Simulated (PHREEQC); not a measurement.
PHREEQC input (ion-association model, phreeqc.dat):

```
SOLUTION 1
  temp 15
  units mmol/kgw
  pH 7 charge
  F 9.744
  Si 0.084
  B 0.51
  N(5) 0.042
END
```

Output:

```
Initial solution 1.

-----------------------------Solution composition------------------------------

	Elements           Molality       Moles

	B                 5.100e-04   5.100e-04
	F                 9.744e-03   9.744e-03
	N(5)              4.200e-05   4.200e-05
	Si                8.400e-05   8.400e-05

----------------------------Description of solution----------------------------

                                       pH  =   2.610      Charge balance
                                       pe  =   4.000
    Specific Conductance (µS/cm,  15°C)  = 759
                        Density (g/cm³)  =   0.99924
                               Volume (L)  =   1.00097
                        Activity of water  =   1.000
                 Ionic strength (mol/kgw)  =   2.669e-03
                       Mass of water (kg)  =   1.000e+00
                 Total alkalinity (eq/kg)  =  -9.786e-03
                       Temperature (°C)  =  15.00
                  Electrical balance (eq)  =  -1.044e-17
 Percent error, 100*(Cat-|An|)/(Cat+|An|)  =  -0.00
                               Iterations  =  20
                                  Total H  = 1.110205e+02
                                  Total O  = 5.550642e+01

----------------------------Distribution of species----------------------------

                                               Log       Log       Log    mole V
   Species          Molality    Activity  Molality  Activity     Gamma  cm³/mol

   H+              2.585e-03   2.455e-03    -2.588    -2.610    -0.022      0.00
   OH-             1.955e-12   1.848e-12   -11.709   -11.733    -0.024     -4.61
   H2O             5.551e+01   9.998e-01     1.744    -0.000     0.000     18.03
B             5.100e-04
   BF4-            4.640e-04   4.389e-04    -3.333    -3.358    -0.024     (0)
   BF3OH-          2.624e-05   2.482e-05    -4.581    -4.605    -0.024     (0)
   H3BO3           1.508e-05   1.509e-05    -4.822    -4.821     0.000     38.36
   BF2(OH)2-       4.624e-06   4.373e-06    -5.335    -5.359    -0.024     (0)
   BF(OH)3-        9.942e-09   9.402e-09    -8.003    -8.027    -0.024     (0)
   H2BO3-          3.097e-12   2.928e-12   -11.509   -11.533    -0.024     (0)
F             9.744e-03
   HF              5.381e-03   5.384e-03    -2.269    -2.269     0.000     11.97
   F-              1.845e-03   1.744e-03    -2.734    -2.758    -0.024     -1.49
   BF4-            4.640e-04   4.389e-04    -3.333    -3.358    -0.024     (0)
   SiF6-2          8.398e-05   6.739e-05    -4.076    -4.171    -0.096     41.84
   HF2-            3.481e-05   3.292e-05    -4.458    -4.482    -0.024     21.51
   BF3OH-          2.624e-05   2.482e-05    -4.581    -4.605    -0.024     (0)
   BF2(OH)2-       4.624e-06   4.373e-06    -5.335    -5.359    -0.024     (0)
   BF(OH)3-        9.942e-09   9.402e-09    -8.003    -8.027    -0.024     (0)
H(0)          9.451e-17
   H2              4.726e-17   4.728e-17   -16.326   -16.325     0.000     28.62
N(5)          4.200e-05
   NO3-            4.200e-05   3.968e-05    -4.377    -4.401    -0.025     28.39
O(0)          0.000e+00
   O2              0.000e+00   0.000e+00   -63.069   -63.069     0.000     29.51
Si            8.400e-05
   SiF6-2          8.398e-05   6.739e-05    -4.076    -4.171    -0.096     41.84
   H4SiO4          1.677e-08   1.679e-08    -7.775    -7.775     0.000     53.05
   H3SiO4-         7.353e-16   6.953e-16   -15.134   -15.158    -0.024     27.66
   H2SiO4-2        1.201e-26   9.653e-27   -25.920   -26.015    -0.095     (0)

------------------------------Saturation indices-------------------------------

  Phase               SI** log IAP   log K(288 K,   1 atm)

  Chalcedony       -4.10     -7.77   -3.67  SiO2
  H2(g)           -13.25    -16.33   -3.07  H2
  H2O(g)           -1.77     -0.00    1.77  H2O
  O2(g)           -60.26    -63.07   -2.81  O2
  Quartz           -3.64     -7.77   -4.13  SiO2
  SiO2(a)          -4.98     -7.77   -2.80  SiO2

**For a gas, SI = log10(fugacity). Fugacity = pressure * phi / 1 atm.
  For ideal gases, phi = 1.
```

No solid was allowed to form. SiF6-2 is the database's only silicon fluoride. Real BF4- forms and hydrolyses slowly; the run takes it at equilibrium. Rows of some solids may be left out of the saturation table. The pe isn't typed and stays at its default of 4, so the indices of metals, sulfur and redox gases mean little. The printed conductance leaves out ions that have no diffusion coefficient in the database. Solids whose constants lack an enthalpy keep their 25 °C log K in the table.
